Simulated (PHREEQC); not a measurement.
0.2 mol of Zincite(c) (ZnO) is brought to equilibrium with 1 kg of water holding 0.036 mol/kgw NaHCO3, with rising amounts of Na2SO4, at 20 °C. Oxygen is held at 0.21 atm. No CO2 enters from the air. The run lets Zincite(c), Zn(OH)2-e, ZnCO3:H2O, Zn4(OH)6SO4, Mirabilite, Goslarite, Nahcolite, Natron precipitate or redissolve, and no other solid.

Base run: PHREEQC, ion-association model, wateq4f.dat. Each further column changes one thing. The table gives dissolved Zn (mol/kgw).

```tsv
Na2SO4 added (mol)	base	all activity coefficients set to 1	Davies equation for every ion
0	0.00124	0.000950	0.00121
0.0417	0.00116	___	0.00115
0.0833	0.00105	0.000593	0.00106
0.125	0.000929	___	0.000982
0.167	0.000822	___	0.000904
0.208	0.000728	0.000411	0.000835
0.25	0.000643	0.000376	0.000771
```

**Question.** What belongs in the gaps?

**Answer.** 
- 0.0417, all activity coefficients set to 1: 0.000716
- 0.125, all activity coefficients set to 1: 0.000512
- 0.167, all activity coefficients set to 1: 0.000454

The database's zinc carbonate complexes are estimates, stronger than later reviews accept.
